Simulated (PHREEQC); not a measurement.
PHREEQC input (ion-association model, wateq4f.dat):

```
SOLUTION 1
  temp 25
  units mol/kgw
  pH 7 charge
  K 0.036
END
```

Output:

```
Initial solution 1.

-----------------------------Solution composition------------------------------

	Elements           Molality       Moles

	K                 3.600e-02   3.600e-02

----------------------------Description of solution----------------------------

                                       pH  =  12.477      Charge balance
                                       pe  =   4.000
                        Activity of water  =   0.999
                 Ionic strength (mol/kgw)  =   3.600e-02
                       Mass of water (kg)  =   1.000e+00
                 Total alkalinity (eq/kg)  =   3.600e-02
                       Temperature (°C)  =  25.00
                  Electrical balance (eq)  =  -6.856e-15
 Percent error, 100*(Cat-|An|)/(Cat+|An|)  =  -0.00
                               Iterations  =   7
                                  Total H  = 1.110484e+02
                                  Total O  = 5.554222e+01

----------------------------Distribution of species----------------------------

                                               Log       Log       Log    mole V
   Species          Molality    Activity  Molality  Activity     Gamma  cm³/mol

   OH-             3.600e-02   2.998e-02    -1.444    -1.523    -0.079     (0)
   H+              3.847e-13   3.335e-13   -12.415   -12.477    -0.062      0.00
   H2O             5.551e+01   9.988e-01     1.744    -0.001     0.000     18.07
H(0)          1.562e-36
   H2              7.808e-37   7.873e-37   -36.107   -36.104     0.004     (0)
K             3.600e-02
   K+              3.600e-02   3.002e-02    -1.444    -1.523    -0.079     (0)
O(0)          1.331e-20
   O2              6.653e-21   6.709e-21   -20.177   -20.173     0.004     (0)

------------------------------Saturation indices-------------------------------

  Phase               SI** log IAP   log K(298 K,   1 atm)

  H2(g)           -32.95    -36.10   -3.15  H2
  H2O(g)           -1.51     -0.00    1.51  H2O
  O2(g)           -17.28    -20.17   -2.89  O2

**For a gas, SI = log10(fugacity). Fugacity = pressure * phi / 1 atm.
  For ideal gases, phi = 1.
```

Precipitation was switched off in this run. Complexes and solids missing from the database can't appear. Rows of some solids may be left out of the saturation table. The pe isn't typed and stays at its default of 4, so the indices of metals, sulfur and redox gases mean little.
